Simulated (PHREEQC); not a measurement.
PHREEQC input (ion-association model, wateq4f.dat):

```
SOLUTION 1
  temp 25
  units mmol/kgw
  pH 7 charge
  Br 2.2
  K 2.2
  C(4) 1 CO2(g) -3.5
END
```

Output:

```
Initial solution 1.

-----------------------------Solution composition------------------------------

	Elements           Molality       Moles

	Br                2.200e-03   2.200e-03
	C(4)              1.306e-05   1.306e-05  Equilibrium with CO2(g)
	K                 2.200e-03   2.200e-03

----------------------------Description of solution----------------------------

                                       pH  =   5.659      Charge balance
                                       pe  =   4.000
                        Activity of water  =   1.000
                 Ionic strength (mol/kgw)  =   2.202e-03
                       Mass of water (kg)  =   1.000e+00
                 Total alkalinity (eq/kg)  =  -4.399e-13
                       Total CO2 (mol/kg)  =   1.306e-05
                       Temperature (°C)  =  25.00
                  Electrical balance (eq)  =   4.399e-13
 Percent error, 100*(Cat-|An|)/(Cat+|An|)  =   0.00
                               Iterations  =   8
                                  Total H  = 1.110124e+02
                                  Total O  = 5.550625e+01

----------------------------Distribution of species----------------------------

                                               Log       Log       Log    mole V
   Species          Molality    Activity  Molality  Activity     Gamma  cm³/mol

   H+              2.302e-06   2.193e-06    -5.638    -5.659    -0.021      0.00
   OH-             4.809e-09   4.564e-09    -8.318    -8.341    -0.023     (0)
   H2O             5.551e+01   9.999e-01     1.744    -0.000     0.000     18.07
Br            2.200e-03
   Br-             2.200e-03   2.089e-03    -2.658    -2.680    -0.023     (0)
C(4)          1.306e-05
   CO2             1.076e-05   1.077e-05    -4.968    -4.968     0.000     (0)
   HCO3-           2.297e-06   2.183e-06    -5.639    -5.661    -0.022     (0)
   CO3-2           5.722e-11   4.668e-11   -10.242   -10.331    -0.088     (0)
H(0)          6.807e-23
   H2              3.404e-23   3.405e-23   -22.468   -22.468     0.000     (0)
K             2.200e-03
   K+              2.200e-03   2.088e-03    -2.658    -2.680    -0.023     (0)
O(0)          0.000e+00
   O2              0.000e+00   0.000e+00   -47.445   -47.444     0.000     (0)

------------------------------Saturation indices-------------------------------

  Phase               SI** log IAP   log K(298 K,   1 atm)

  CO2(g)           -3.50     -4.97   -1.47  CO2
  H2(g)           -19.32    -22.47   -3.15  H2
  H2O(g)           -1.51     -0.00    1.51  H2O
  O2(g)           -44.55    -47.44   -2.89  O2

**For a gas, SI = log10(fugacity). Fugacity = pressure * phi / 1 atm.
  For ideal gases, phi = 1.
```

No solid was allowed to form. Rows of some solids may be left out of the saturation table. The pe isn't typed and stays at its default of 4, so the indices of metals, sulfur and redox gases mean little.
